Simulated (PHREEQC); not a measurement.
**Arsenic or selenium liquor (model solution)**

Dissolve 19 mmol/kgw Na2HAsO4, 0.059 mmol/kgw NaOH and 150 mmol/kgw CaCl2 at 25 °C. Closed to the air; pH follows from the charge balance.

Model: ion-association model, wateq4f.dat, run in PHREEQC.

Each row changes one thing in this solution. No solid was allowed to form.

| case | pH | ionic strength (mol/kgw) | AsO4-3 (mol/kgw) | H2AsO4- (mol/kgw) | CaOH+ (mol/kgw) | SI of Halite (NaCl) | SI of Portlandite (Ca(OH)2) |
|---|---|---|---|---|---|---|---|
| as made | 8.92 | 0.507 | 0.000165 | 0.000127 | 7.61e-6 | -3.87 | -6.37 |
| temperature from 25 to 35 °C | 8.84 | 0.507 | 0.000177 | 0.000146 | 6.12e-6 | -3.89 | -5.82 |
| NaOH from 5.9e-05 to 8.85e-05 mol/kgw | 8.96 | 0.507 | 0.000181 | 0.000116 | 8.35e-6 | -3.87 | -6.29 |
| NaOH from 5.9e-05 to 1.18e-05 mol/kgw | 8.86 | 0.507 | 0.000142 | 0.000148 | 6.54e-6 | -3.87 | -6.50 |
| diluted 2-fold with water | 8.92 | 0.254 | 7.91e-5 | 6.57e-5 | 4.16e-6 | -4.42 | -6.61 |
| temperature from 25 to 70 °C | 8.54 | 0.507 | 0.000205 | 0.000236 | 2.85e-6 | -3.99 | -4.21 |
| NaOH from 5.9e-05 to 0.00059 mol/kgw | 9.46 | 0.509 | 0.000556 | 3.67e-5 | 2.60e-5 | -3.86 | -5.30 |

Some of these states are supersaturated (in Ca3(AsO4)2:4w, for instance). At this temperature some constants are extrapolated from 25 °C, and those without enthalpy data are left unchanged. The database has no arsenate complexes of Ca.
